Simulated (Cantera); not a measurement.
A perfectly stirred reactor is fed with C2H4 : O2 : N2 = 1 : 3.75 : 9.75 (molar parts), at 100000 Pa; it is adiabatic with a 600 K inlet, and is followed from long to short residence time, starting on the burning branch (τ in s: 0.024, 0.01, 0.0046, 0.002, 0.00089, 0.00039, 0.00017, 7.5e-05, 3.3e-05, 1.5e-05).

Cantera simulation using GRI-Mech 3.0 (53 species, 325 reactions); the numbers are that mechanism's predictions, not measurements. GRI-Mech 3.0 was tuned for natural gas; its chemistry of ethylene as a main component is partial and can be far from experiment.

Q: Predict: blow-out, bracketed by the residence times tried; x(C2H4) at τ = 24.0 ms; x(O2) at τ = 24.0 ms; x(O) at τ = 24.0 ms; x(CO) at τ = 24.0 ms; x(CH2) at τ = 24.0 ms; x(C2H4) at τ = 0.390 ms; x(O2) at τ = 0.390 ms; x(O) at τ = 0.390 ms; x(CO) at τ = 0.390 ms; x(CH2) at τ = 0.390 ms.

A: 
```
Property                                                                           Value
------------------------------------------------  --------------------------------------
blow-out, bracketed by the residence times tried  burning at 15.0 µs, the shortest tried
x(C2H4) at τ = 24.0 ms                                                           1.13e-6
x(O2) at τ = 24.0 ms                                                              0.0554
x(O) at τ = 24.0 ms                                                              0.00493
x(CO) at τ = 24.0 ms                                                              0.0254
x(CH2) at τ = 24.0 ms                                                            1.01e-7
x(C2H4) at τ = 0.390 ms                                                          4.23e-5
x(O2) at τ = 0.390 ms                                                             0.0669
x(O) at τ = 0.390 ms                                                              0.0120
x(CO) at τ = 0.390 ms                                                             0.0426
x(CH2) at τ = 0.390 ms                                                           3.01e-6
```
